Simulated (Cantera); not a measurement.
A closed system holds: 1 mol CHF3, 0.017 mol F2, 0.08 mol H2, at 1498 K and 0.133 bar.

Cantera equilibrium calculation (NASA polynomials, part measured and part estimated; ideal gas, pure solids and liquids). Candidate condensed phases: C, C6H6, C7H8, C8H18; 95 gas species. Gases not in the tables: C2F6 and larger saturated fluorocarbons. Kinetics and transport are ignored.

Base state: HF 0.712, CF4 0.288, CF2 6.09e-5, CF3 1.99e-5 (mole fractions); condensed: C(graphite).

Task: What changes in the equilibrium state with this change: temperature from 1498 K to 3225 K?

Result: 
| species | before | after |
|---|---|---|
| F | 6.33e-6 | 0.445 |
| HF | 0.712 | 0.386 |
| CF | 1.02e-9 | 0.0792 |
| CF4 | 0.288 | 1.45e-5 |
| C3 | <1e-9 | 0.0216 |
| CF2 | 6.09e-5 | 0.0567 |
| C | <1e-9 | 0.00278 |
| C2 | <1e-9 | 0.00230 |
| C(graphite), mol | 0.531 | 0.368 |
